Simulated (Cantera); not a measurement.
Predominance diagram of Cu at 700 K against the partial pressures of O2 and H2O (log10, bar). Cantera with NASA thermochemical tables; ideal gases at 1 bar, condensed phases pure. Candidates: Cu(s), CuO(s), Cu(OH)2(s), Cu2O(s). Only these pure phases compete in this equilibrium. 

```
log p(H2O) \ log p(O2)
        columns: -18, -16.8, -15.6, -14.4, -13.2, -12, -10.8, -9.6, -8.4, -7.2, -6, -4.8, -3.6, -2.4, -1.2, 0
      0  A B B B B B B C C C C C C C C C
   -2.1  A B B B B B B C C C C C C C C C
   -4.2  A B B B B B B C C C C C C C C C
   -6.3  A B B B B B B C C C C C C C C C
   -8.4  A B B B B B B C C C C C C C C C
  -10.6  A B B B B B B C C C C C C C C C
  -12.7  A B B B B B B C C C C C C C C C
  -14.8  A B B B B B B C C C C C C C C C
  -16.9  A B B B B B B C C C C C C C C C
    -19  A B B B B B B C C C C C C C C C
```

A: Cu(s); B: Cu2O(s); C: CuO(s).
